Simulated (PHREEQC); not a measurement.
Solution (72 °C): 0.0012 mol MnSO4 and 0.12 mol SrBr2 per kg of water. Closed to the air; pH follows from the charge balance.

Computed with PHREEQC (ion-association model, wateq4f.dat).

This is a speciation only: nothing precipitates in the calculation.

**Question.** Predict the pH, activity of water.

**Answer.** pH 6.19; activity of water 0.994.

**Question.** In which forms is S present?

**Answer.** SrSO4 63 %, SO4-2 36 %, MnSO4 0.8 % of the S.

Saturation is exceeded, for instance for Celestite; the values hold only as long as no solid forms. At this temperature some constants are extrapolated from 25 °C, and those without enthalpy data are left unchanged.
